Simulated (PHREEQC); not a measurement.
PHREEQC input (ion-association model, wateq4f.dat):

```
SOLUTION 1
  temp 25
  units mol/kgw
  pH 7 charge
  S(6) 0.0012
  Na 0.00164
END
```

Output (species under 1e-08 mol/kgw left out):

```
Initial solution 1.

-----------------------------Solution composition------------------------------

	Elements           Molality       Moles

	Na                1.640e-03   1.640e-03
	S(6)              1.200e-03   1.200e-03

----------------------------Description of solution----------------------------

                                       pH  =   3.181      Charge balance
                                       pe  =   4.000
                        Activity of water  =   1.000
                 Ionic strength (mol/kgw)  =   3.465e-03
                       Mass of water (kg)  =   1.000e+00
                 Total alkalinity (eq/kg)  =  -7.600e-04
                       Temperature (°C)  =  25.00
                  Electrical balance (eq)  =  -3.392e-14
 Percent error, 100*(Cat-|An|)/(Cat+|An|)  =  -0.00
                               Iterations  =   6
                                  Total H  = 1.110132e+02
                                  Total O  = 5.551102e+01

----------------------------Distribution of species----------------------------

                                               Log       Log       Log    mole V
   Species          Molality    Activity  Molality  Activity     Gamma  cm³/mol

   H+              6.998e-04   6.598e-04    -3.155    -3.181    -0.026      0.00
   H2O             5.551e+01   9.999e-01     1.744    -0.000     0.000     18.07
Na            1.640e-03
   Na+             1.633e-03   1.532e-03    -2.787    -2.815    -0.028     (0)
   NaSO4-          7.194e-06   6.757e-06    -5.143    -5.170    -0.027     (0)
S(6)          1.200e-03
   SO4-2           1.133e-03   8.799e-04    -2.946    -3.056    -0.110     (0)
   HSO4-           6.016e-05   5.645e-05    -4.221    -4.248    -0.028     (0)
   NaSO4-          7.194e-06   6.757e-06    -5.143    -5.170    -0.027     (0)

------------------------------Saturation indices-------------------------------

  Phase               SI** log IAP   log K(298 K,   1 atm)

  H2(g)           -14.36    -17.51   -3.15  H2
  H2O(g)           -1.51     -0.00    1.51  H2O
  Mirabilite       -7.57     -8.69   -1.11  Na2SO4:10H2O
  O2(g)           -54.47    -57.36   -2.89  O2
  Thenardite       -8.51     -8.68   -0.18  Na2SO4

**For a gas, SI = log10(fugacity). Fugacity = pressure * phi / 1 atm.
  For ideal gases, phi = 1.
```

No solid was allowed to form. Rows of some solids may be left out of the saturation table. The pe isn't typed and stays at its default of 4, so the indices of metals, sulfur and redox gases mean little.
